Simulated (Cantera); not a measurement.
## Reactions in the system B-F-O

Standard-state values (1 bar) from the NASA 1993 polynomials, evaluated with Cantera. Values are per mole of reaction as written; species without (g) are pure solids or liquids, kept so even where they would boil at 1 bar.

4 B3O3F3(g) + 3 O2(g) = 6 B2O3 + 6 F2(g)

```csv
T (K),ΔH° (kJ),ΔS° (J/K),ΔG° (kJ),log10 K
1023,2040.6,-153.1,2197.2,-112.19
1073,2047.6,-146.4,2204.7,-107.32
1123,2054.3,-140.2,2211.8,-102.88
1173,2060.9,-134.5,2218.7,-98.80
1223,2067.2,-129.2,2225.3,-95.04
1273,2073.4,-124.3,2231.6,-91.57
```
